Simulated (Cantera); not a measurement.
Reactions in the system B-H-O

Source: NASA polynomial tables (part measured, part estimated), evaluated in Cantera. Values are per mole of reaction as written; species without (g) are pure solids or liquids, kept so even where they would boil at 1 bar.

2 B2O3(g) + 2 B + 3 H2O2(g) ⇌ 6 HBO2(g)

| T (K) | ΔH° (kJ) | ΔS° (J/K) | ΔG° (kJ) | log10 K | condensed phases |
|---|---|---|---|---|---|
| 300 | -1283.0 | 155.4 | -1329.6 | 231.51 | B(s) |
| 1873 | -1331.0 | 97.3 | -1513.1 | 42.20 | B(s) |
| 1973 | -1333.8 | 95.8 | -1522.8 | 40.31 | B(s) |
| 2073 | -1336.6 | 94.4 | -1532.3 | 38.61 | B(s) |
| 2173 | -1339.5 | 93.0 | -1541.7 | 37.06 | B(s) |
| 2273 | -1342.4 | 91.7 | -1550.9 | 35.64 | B(s) |
| 2373 | -1445.9 | 47.7 | -1559.0 | 34.32 | B(l) |
